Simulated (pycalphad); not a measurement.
An equivalent pycalphad script:

```python
from pycalphad import Database, equilibrium, calculate, variables as v
import numpy as np
db = Database('COST507.tdb')
comps = ['SI', 'AL', 'CU', 'MG', 'VA']
phases = ['ALCU_DELTA', 'ALCU_EPSILON', 'ALCU_ETA', 'ALCU_PRIME', 'ALCU_THETA', 'ALCU_ZETA', 'ALMG_BETA', 'ALMG_EPS', 'ALMG_GAMMA', 'BCC_A2', 'CU19SI6_ETA', 'CU33SI7_DELTA', 'CU4SI_EPSILON', 'CU56SI11_GAMMA', 'CUMG2', 'CUMGSI_SIGMA', 'CUMGSI_TAU', 'DIAMOND_A4', 'FCC_A1', 'GAMMA_D83', 'GAMMA_H', 'HCP_A3', 'LAVES_C15', 'LAVES_C36', 'LIQUID', 'MG2SI', 'QPHASE', 'SPHASE', 'TAU', 'VPHASE']
eq = equilibrium(db, comps, phases, {v.X('AL'): 0.011, v.X('CU'): 0.139, v.X('MG'): 0.708, v.T: np.arange(1650, 349, -25), v.P: 101325, v.N: 1}, output=['HM', 'SM'])
```

CALPHAD calculation (pycalphad, COST 507 light-alloy database (1999)), 1 atm. No gas phase is included, though pure Mg would boil below 1650 K. The data set is of 1999 and partly superseded. The system is extrapolated from its subsystems; higher-order compounds may be missing. Amounts are mole fractions of atoms. Diffusion is slow at the low end, where real alloys seldom reach equilibrium.

Results at three of the temperatures:

```
T = 1025.00 K, P = 101325 Pa, N = 1 mol of atoms
G = -60352 J/mol, H = 17210 J/mol, S = 75.67 J/(mol K)  (SER reference)
chemical potentials (J/mol): Si -75794, Al -86498, Cu -80847, Mg -52825
phase             fraction      x(Si)      x(Al)      x(Cu)      x(Mg)
LIQUID              0.7865     0.0900     0.0140     0.1767     0.7192
MG2SI               0.2135     0.3333       none       none     0.6667
```

```
T = 800.00 K, P = 101325 Pa, N = 1 mol of atoms
G = -44692 J/mol, H = 6191 J/mol, S = 63.60 J/(mol K)  (SER reference)
chemical potentials (J/mol): Si -75833, Al -70242, Cu -59330, Mg -35176
phase             fraction      x(Si)      x(Al)      x(Cu)      x(Mg)
LIQUID              0.5953     0.0271     0.0105     0.2111     0.7513
MG2SI               0.3771     0.3333       none       none     0.6667
LAVES_C15           0.0275     0.0059     0.1718     0.4848     0.3374
```

```
T = 700.00 K, P = 101325 Pa, N = 1 mol of atoms
G = -38999 J/mol, H = -3162 J/mol, S = 51.20 J/(mol K)  (SER reference)
chemical potentials (J/mol): Si -76003, Al -60566, Cu -55493, Mg -28004
phase             fraction      x(Si)      x(Al)      x(Cu)      x(Mg)
MG2SI               0.4258     0.3333       none       none     0.6667
CUMG2               0.3382       none       none     0.3333     0.6667
HCP_A3              0.1800   3.44e-07   0.000528   0.000243     0.9992
LAVES_C15           0.0560     0.0011     0.1948     0.4684     0.3356
```

Changes of the phase set, refined by bisection:

```
T (K)                         phases above                        phases below
------  ----------------------------------  ----------------------------------
1144.1                              LIQUID                      LIQUID + MG2SI
839.7                       LIQUID + MG2SI          LAVES_C15 + LIQUID + MG2SI
777.4           LAVES_C15 + LIQUID + MG2SI  CUMG2 + LAVES_C15 + LIQUID + MG2SI
746.9   CUMG2 + LAVES_C15 + LIQUID + MG2SI  CUMG2 + HCP_A3 + LAVES_C15 + MG2SI
```

Database names, with the compositions (at.%) that they take in these runs: MG2SI: Mg 67 Si 33; LAVES_C15: Cu 45-49 Mg 33 Al 17-22 Si 0; CUMG2: Mg 67 Cu 33. HCP_A3 is hcp. An entry "none" or "no" means that the model of the phase leaves that element out.
